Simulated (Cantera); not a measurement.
A freely propagating, adiabatic, planar premixed flame of CH4 : O2 : N2 : H2O = 1 : 2.04 : 7.67 : 2.7 (molar parts), unburnt at 375 K and 4.93 atm; mixture-averaged transport, grid criteria slope 0.08 and curve 0.16, no radiation.

Cantera simulation using GRI-Mech 3.0 (53 species, 325 reactions); the numbers are that mechanism's predictions, not measurements. Burning velocities carry a grid error of a few per cent, more on coarse grids.

Question: What does this change do: 0.36 parts H2 added?

Answer: 
```csv
quantity,before,after
laminar burning velocity,7.06 cm/s,9.57 cm/s
thermal thickness,0.476 mm,0.376 mm
peak x(H2O2),2.56e-5,5.48e-5
peak x(CH2O),0.000815,0.000934
```

Question: What does this change do: CH4 1 to 0.78 parts?

Answer: 
```csv
quantity,before,after
laminar burning velocity,7.06 cm/s,3.88 cm/s
thermal thickness,0.476 mm,0.748 mm
peak x(H2O2),2.56e-5,2.88e-5
peak x(CH2O),0.000815,0.000756
```
